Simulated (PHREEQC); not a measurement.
## Silver or lead bath (model solution)

Solution (25 °C): 0.0021 mol PbCl2 and 0.017 mol NaNO3 per kg of water. Closed to the air; pH follows from the charge balance.

Computed with PHREEQC (ion-association model, wateq4f.dat).

Problem. Give the saturation index SI = log(IAP/K) of Cotunnite (PbCl2), Pb(OH)2 (Pb(OH)2), Halite (NaCl), Litharge (PbO), before anything precipitates. Which could form?

Solution. Cotunnite -3.17; Pb(OH)2 -0.48; Halite -5.87; Litharge -5.05. All of them are undersaturated. (pH 5.35.)
